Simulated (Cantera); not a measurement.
A perfectly stirred reactor is fed with C₂H₄ : O₂ : N₂ = 1 : 5.66 : 15.3 (molar parts), at 1.38 atm; it is adiabatic with a 625 K inlet, and is followed from long to short residence time, starting on the burning branch (τ in s: 0.048, 0.02, 0.008, 0.0033, 0.0013, 0.00055, 0.00022, 9.2e-05, 3.8e-05, 1.5e-05, 6.3e-06).

Detailed kinetics in Cantera: GRI-Mech 3.0 (53 species, 325 reactions). GRI-Mech 3.0 was tuned for natural gas; its chemistry of ethylene as a main component is partial and can be far from experiment.

Problem. What does this change do: N2 15.3 to 21 parts?

Solution. 
| quantity | before | after |
|---|---|---|
| blow-out, bracketed by the residence times tried | burning at 38.0 µs, out at 15.0 µs | burning at 92.0 µs, out at 38.0 µs |
| x(C₂H₄) at τ = 48.0 ms | 1.83e-6 | 4.51e-6 |
| x(O₂) at τ = 48.0 ms | 0.120 | 0.0959 |
| x(HO₂) at τ = 48.0 ms | 3.90e-6 | 1.84e-6 |
| x(OH) at τ = 48.0 ms | 0.00402 | 0.00170 |
| x(C₂H₆) at τ = 48.0 ms | <1e-12 | 1.36e-12 |
| x(C₂H₄) at τ = 0.550 ms | 4.41e-5 | 6.74e-5 |
| x(O₂) at τ = 0.550 ms | 0.122 | 0.0982 |
| x(HO₂) at τ = 0.550 ms | 1.29e-5 | 1.93e-5 |
| x(OH) at τ = 0.550 ms | 0.00861 | 0.00474 |
| x(C₂H₆) at τ = 0.550 ms | 5.00e-11 | 3.63e-10 |
